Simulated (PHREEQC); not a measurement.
Part of a PHREEQC output (ion-association model, phreeqc.dat) (species under 1e-09 mol/kgw left out):

```
Initial solution 1.

-----------------------------Solution composition------------------------------

	Elements           Molality       Moles

	B                 2.400e-02   2.400e-02
	F                 4.450e-01   4.450e-01
	S(6)              4.700e-04   4.700e-04
	Si                5.500e-02   5.500e-02

----------------------------Description of solution----------------------------

                                       pH  =   0.988      Charge balance
                                       pe  =   4.000
    Specific Conductance (µS/cm,  65°C)  = 73260
                        Density (g/cm³)  =   0.98808
                               Volume (L)  =   1.02283
                        Activity of water  =   0.996
                 Ionic strength (mol/kgw)  =   1.837e-01
                       Mass of water (kg)  =   1.000e+00
                 Total alkalinity (eq/kg)  =  -4.459e-01
                       Temperature (°C)  =  65.00
                  Electrical balance (eq)  =   2.558e-13
 Percent error, 100*(Cat-|An|)/(Cat+|An|)  =   0.00
                               Iterations  =  10
                                  Total H  = 1.111868e+02
                                  Total O  = 5.551833e+01

----------------------------Distribution of species----------------------------

                                               Log       Log       Log    mole V
   Species          Molality    Activity  Molality  Activity     Gamma  cm³/mol

   H+              1.304e-01   1.028e-01    -0.885    -0.988    -0.103      0.00
   H2O             5.551e+01   9.959e-01     1.744    -0.002     0.000     18.37
B             2.400e-02
   BF4-            2.245e-02   1.645e-02    -1.649    -1.784    -0.135     (0)
   H3BO3           9.245e-04   9.644e-04    -3.034    -3.016     0.018     41.26
   BF3OH-          5.369e-04   3.933e-04    -3.270    -3.405    -0.135     (0)
   BF2(OH)2-       8.684e-05   6.361e-05    -4.061    -4.196    -0.135     (0)
   BF(OH)3-        7.896e-08   5.784e-08    -7.103    -7.238    -0.135     (0)
F             4.450e-01
   SiF6-2          5.331e-02   1.501e-02    -1.273    -1.824    -0.551     44.92
   HF              3.333e-02   3.477e-02    -1.477    -1.459     0.018     13.65
   BF4-            2.245e-02   1.645e-02    -1.649    -1.784    -0.135     (0)
   BF3OH-          5.369e-04   3.933e-04    -3.270    -3.405    -0.135     (0)
   F-              1.496e-04   1.041e-04    -3.825    -3.982    -0.157     -1.43
   BF2(OH)2-       8.684e-05   6.361e-05    -4.061    -4.196    -0.135     (0)
   HF2-            2.172e-05   1.591e-05    -4.663    -4.798    -0.135     23.10
   BF(OH)3-        7.896e-08   5.784e-08    -7.103    -7.238    -0.135     (0)
S(6)          4.700e-04
   HSO4-           4.280e-04   3.135e-04    -3.369    -3.504    -0.135     41.91
   SO4-2           4.205e-05   1.164e-05    -4.376    -4.934    -0.558     18.04
Si            5.500e-02
   SiF6-2          5.331e-02   1.501e-02    -1.273    -1.824    -0.551     44.92
   H4SiO4          1.686e-03   1.759e-03    -2.773    -2.755     0.018     49.88

------------------------------Saturation indices-------------------------------

  Phase               SI** log IAP   log K(338 K,   1 atm)

  Chalcedony        0.39     -2.75   -3.14  SiO2
  H2(g)           -10.14    -13.28   -3.14  H2
  H2O(g)           -0.61     -0.00    0.61  H2O
  O2(g)           -51.37    -54.45   -3.08  O2
  Quartz            0.71     -2.75   -3.46  SiO2
  SiO2(a)          -0.33     -2.75   -2.42  SiO2

**For a gas, SI = log10(fugacity). Fugacity = pressure * phi / 1 atm.
  For ideal gases, phi = 1.
```

Problem. What share of the F does its main species hold, and what mean charge does dissolved F carry?

Solution. SiF6-2 holds 72 % of the F; over all its species the charge per F is -0.29.

No solid was allowed to form. Saturation is exceeded, for instance for Quartz (slow to form), Chalcedony (slow to form); the values hold only as long as no solid forms. Species that the database lacks are ignored. Away from 25 °C the constants follow the database's enthalpies or fits; those with neither stay at their 25 °C values. SiF6-2 is the database's only silicon fluoride. Real BF4- forms and hydrolyses slowly; the run takes it at equilibrium. Rows of some solids may be left out of the saturation table. The pe isn't typed and stays at its default of 4, so the indices of metals, sulfur and redox gases mean little. The printed conductance leaves out ions that have no diffusion coefficient in the database. Solids whose constants lack an enthalpy keep their 25 °C log K in the table.
